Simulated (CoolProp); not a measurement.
A single-stage vapour-compression cycle with the fluid: evaporating at 277.15 K (dew point), condensing at 319.15 K (bubble point), superheat 8 K, subcooling 8 K, compressor efficiency 0.9, no pressure losses. The same conditions are run with several fluids, on thermodynamics alone (safety and materials aside).

Computed with CoolProp (reference Helmholtz-energy equation of state of each fluid (R236EA: Rui 2013; R1123: Akasaka 2020; 1-butene: Lemmon 2005; R152A: Outcalt 1996; R407C: Lemmon 2003; R1233zd(E): Akasaka 2022)). Blends and air are pseudo-pure fits.

| fluid | cooling COP | pressure ratio | discharge temperature (K) | refrigerating effect (kJ/kg) | volumetric capacity (kJ/m³) |
|---|---|---|---|---|---|
| R236EA | 5.20 | ? | 320.6 | 130 | 805 |
| R1123 | 4.36 | 2.84 | 340.0 | 120 | 6180 |
| 1-butene | 5.32 | 3.61 | 330.7 | 316 | ? |
| R152A | 5.20 | 3.50 | 342.8 | 251 | 2310 |
| R407C | 4.28 | 3.82 | 347.5 | 162 | ? |
| R1233zd(E) | 5.38 | ? | 328.8 | 167 | 543 |

Question: Some entries are withheld; supply them.

Answer: 
- R236EA, pressure ratio: 4.37
- 1-butene, volumetric capacity (kJ/m³): 1170
- R407C, volumetric capacity (kJ/m³): 3490
- R1233zd(E), pressure ratio: 4.52
